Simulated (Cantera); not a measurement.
Predominance diagram of Ca at 1325 K against the partial pressures of O2 and Cl2 (log10, bar). Cantera with NASA thermochemical tables; ideal gases at 1 bar, condensed phases pure. Candidates: Ca(l), CaCl2(l), CaO(s). Only these pure phases compete in this equilibrium. Not in the tables: oxide halides.

Task: Which phase is stable at these pairs, and which metal-bearing vapour leads over it? (-15.4, -14.9); (-16.8, -4.6); (-2.8, -10.3); (-7, -2.3); (-19.6, -10.3); (-14, -9.1); (0, 0)

Result: 
```tsv
log p(O2)	log p(Cl2)	phase	chief vapour	log p (bar)
-15.4	-14.9	CaO(s)	CaCl2	-7.1
-16.8	-4.6	CaCl2(l)	CaCl2	-4.0
-2.8	-10.3	CaO(s)	CaCl2	-8.8
-7	-2.3	CaCl2(l)	CaCl2	-4.0
-19.6	-10.3	CaCl2(l)	CaCl2	-4.0
-14	-9.1	CaCl2(l)	CaCl2	-4.0
0	0	CaCl2(l)	CaCl2	-4.0
```
